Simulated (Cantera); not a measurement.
Charge: 1 mol HF, 0.27 mol SO2, 0.26 mol O2, at 1198.15 K and 10.0 Pa.

Equilibrium computed with Cantera from the NASA thermochemical tables; the gas is ideal and each condensed phase is pure. Candidate condensed phases: H2O, H2SO4, S; 43 gas species. Equilibrium is a limit: real reactors are often held back by kinetics, nucleation or transport.

Base state: HF 0.654, SO2 0.176, O2 0.170, SO3 0.000190 (mole fractions); condensed: gas only.

Task: What changes in the equilibrium state with this change: temperature from 1198.15 K to 1023 K?

Result: 
| species | before | after |
|---|---|---|
| HF | 0.654 | 0.654 |
| SO2 | 0.176 | 0.176 |
| O2 | 0.170 | 0.170 |
| SO3 | 0.000190 | 0.00100 |

Task: What changes in the equilibrium state with this change: pressure from 10.0 Pa to 0.100 bar?

Result: 
```
species    before     after
-------  --------  --------
HF          0.654     0.655
SO2         0.176     0.171
O2          0.170     0.168
SO3      0.000190   0.00578
SO2F2     9.61e-8  0.000101
H2O       3.50e-6  0.000102
```
